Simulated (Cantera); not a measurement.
Source: NASA polynomial tables (part measured, part estimated), evaluated in Cantera. Values are per mole of reaction as written; species without (g) are pure solids or liquids, kept so even where they would boil at 1 bar. NbO: taken at fixed stoichiometry.

3 NbO2(g) + NH3(g) = N(g) + 3 NbO + 3 OH(g), with ΔH° = -22.2 kJ and ΔS° = -168.5 J/K at 300 K.

Task: How far is the shortcut ΔG° ≈ ΔH°(300 K) − T·ΔS°(300 K) from the full temperature-dependent value at 1400, 1425, 1450, 1475, 1500, 1525 K?

Result: 
| T (K) | shortcut (kJ) | full (kJ) | difference (kJ) | difference in log10 K |
|---|---|---|---|---|
| 1400 | 213.7 | 156.7 | 57.0 | -2.13 |
| 1425 | 217.9 | 158.9 | 58.9 | -2.16 |
| 1450 | 222.1 | 161.1 | 61.0 | -2.20 |
| 1475 | 226.3 | 163.3 | 63.0 | -2.23 |
| 1500 | 230.5 | 165.5 | 65.0 | -2.27 |
| 1525 | 234.7 | 167.6 | 67.1 | -2.30 |
The shortcut ignores the heat-capacity change of the reaction.
